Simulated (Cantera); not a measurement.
A Cantera script and what it prints.

```python
import numpy as np
import cantera as ct

gas_names = """
    CrO3 N2 O
""".split()
cond_names = """
    CrN(s)
""".split()


# ... load() reads the species with a 1 bar reference pressure and builds the phases ...
species = {s.name: s for s in load("nasa_gas.yaml", gas_names) + load("nasa_condensed.yaml", cond_names)}
# Each term lists the table entries of one substance; the one whose range holds T is used.
reactions = {
    '2 CrO3(g) + N2(g) = 6 O(g) + 2 CrN':
        [(-2, ['CrO3']), (-1, ['N2']), (6, ['O']), (2, ['CrN(s)'])],
}


def pick(names, T):
    return next(species[n] for n in names if species[n].thermo.min_temp <= T <= species[n].thermo.max_temp)


results = []
for label, terms in reactions.items():
    print(label)
    print("     T/K   dH/kJ  dS/(J/K)   dG/kJ   log10 K")
    for T in [300, 475, 625, 775, 925, 1075]:
        used = [(nu, pick(names, T)) for nu, names in terms]
        dH = sum(nu * s.thermo.h(T) for nu, s in used) / 1e6
        dS = sum(nu * s.thermo.s(T) for nu, s in used) / 1e3
        dG = dH - T * dS / 1e3
        logK = -dG * 1e6 / (ct.gas_constant * T * np.log(10))
        results.append((label, T, dH, dS, dG, logK, [s.name for _, s in used]))
        print(f"{T:8g} {dH:8.1f} {dS:8.1f} {dG:8.1f} {logK:8.2f}")
```

It prints:

```
2 CrO3(g) + N2(g) = 6 O(g) + 2 CrN
     T/K   dH/kJ  dS/(J/K)   dG/kJ   log10 K
     300   1846.4    317.3   1751.2  -304.90
     475   1859.3    351.9   1692.2  -186.08
     625   1867.6    367.1   1638.2  -136.91
     775   1874.7    377.3   1582.3  -106.64
     925   1881.3    385.0   1525.1   -86.12
    1075   1887.5    391.3   1466.9   -71.27
```

Standard-state values (1 bar) from the NASA 1993 polynomials, evaluated with Cantera. Condensed species are held in their standard states even where they would react or evaporate.
